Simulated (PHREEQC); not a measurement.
Copper plating or etch bath (model solution)

A solution holds 3.1 mmol/kgw CuCl2 and 15 mmol/kgw KCl, at 20 °C. Closed to the air; pH follows from the charge balance.

Computed with PHREEQC (ion-association model, wateq4f.dat).

Question: Give the saturation index SI = log(IAP/K) of Cu(OH)2 (Cu(OH)2), Atacamite (Cu2(OH)3Cl), Tenorite (CuO), before anything precipitates. Which could form?

Answer: Cu(OH)2 -1.36; Atacamite +0.51; Tenorite -0.34. Supersaturated: Atacamite. (pH 5.12.)
